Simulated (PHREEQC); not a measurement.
Part of a PHREEQC output (ion-association model, phreeqc.dat) (species under 1e-09 mol/kgw left out):

```
Initial solution 1.

-----------------------------Solution composition------------------------------

	Elements           Molality       Moles

	Cl                2.000e-04   2.000e-04
	K                 4.220e-02   4.220e-02
	Na                4.000e-03   4.000e-03
	P                 1.400e-02   1.400e-02
	S(-2)             2.000e-03   2.000e-03

----------------------------Description of solution----------------------------

                                       pH  =  11.318      Charge balance
                                       pe  =   4.000
    Specific Conductance (µS/cm,  45°C)  = 9036
                        Density (g/cm³)  =   0.99527
                               Volume (L)  =   1.00811
                        Activity of water  =   0.999
                 Ionic strength (mol/kgw)  =   6.898e-02
                       Mass of water (kg)  =   1.000e+00
                 Total alkalinity (eq/kg)  =   3.200e-02
                       Temperature (°C)  =  45.00
                           Pressure (atm)  = 50.00
                  Electrical balance (eq)  =  -4.437e-12
 Percent error, 100*(Cat-|An|)/(Cat+|An|)  =  -0.00
                               Iterations  =   9
                                  Total H  = 1.110347e+02
                                  Total O  = 5.557336e+01

----------------------------Distribution of species----------------------------

                                               Log       Log       Log    mole V
   Species          Molality    Activity  Molality  Activity     Gamma  cm³/mol

   OH-             1.114e-02   8.725e-03    -1.953    -2.059    -0.106     -3.46
   H2O             5.551e+01   9.988e-01     1.744    -0.001     0.000     18.16
Cl            2.000e-04
   Cl-             2.000e-04   1.574e-04    -3.699    -3.803    -0.104     18.55
K             4.220e-02
   K+              4.191e-02   3.290e-02    -1.378    -1.483    -0.105      9.85
   KHPO4-          2.878e-04   2.317e-04    -3.541    -3.635    -0.094     37.15
Na            4.000e-03
   Na+             3.973e-03   3.180e-03    -2.401    -2.498    -0.097     -0.22
   NaHPO4-         2.720e-05   2.189e-05    -4.565    -4.660    -0.094     39.25
P             1.400e-02
   HPO4-2          9.132e-03   3.752e-03    -2.039    -2.426    -0.386      6.98
   PO4-3           4.552e-03   5.407e-04    -2.342    -3.267    -0.925    -22.57
   KHPO4-          2.878e-04   2.317e-04    -3.541    -3.635    -0.094     37.15
   NaHPO4-         2.720e-05   2.189e-05    -4.565    -4.660    -0.094     39.25
   H2PO4-          3.096e-07   2.492e-07    -6.509    -6.603    -0.094     32.95
S(-2)         2.000e-03
   HS-             1.695e-03   1.327e-03    -2.771    -2.877    -0.106     21.37
   S-2             3.049e-04   1.253e-04    -3.516    -3.902    -0.386     (0)
   H2S             3.257e-08   3.309e-08    -7.487    -7.480     0.007     37.14

------------------------------Saturation indices-------------------------------

  Phase               SI** log IAP   log K(318 K,  50 atm)

  H2(g)           -30.73    -33.89   -3.16  H2
  H2O(g)           -1.01     -0.00    1.01  H2O
  H2S(g)           -6.22    -14.19   -7.97  H2S
  Halite           -7.89     -6.30    1.59  NaCl
  O2(g)           -15.56    -18.59   -3.03  O2
  Sulfur           18.74     23.16    4.41  S
  Sylvite          -6.29     -5.29    1.00  KCl

**For a gas, SI = log10(fugacity). Fugacity = pressure * phi / 1 atm.
  For ideal gases, phi = 1.
```

Problem. What share of the P does its main species hold, and what mean charge does dissolved P carry?

Solution. HPO4-2 holds 65 % of the P; over all its species the charge per P is -2.30.

This is a speciation only: nothing precipitates in the calculation. Species that the database lacks are ignored. Under pressure, the constants of complexes without a molar volume in the database are unreliable. At this temperature some constants are extrapolated from 25 °C, and those without enthalpy data are left unchanged. The database's pK near 12.9 for HS-/S-2 is now thought far too low, so its S-2 is overstated. Rows of some solids may be left out of the saturation table. The pe isn't typed and stays at its default of 4, so the indices of metals, sulfur and redox gases mean little. Solids whose constants lack an enthalpy keep their 25 °C log K in the table. Solids without a molar volume get a wrong pressure term in the table.
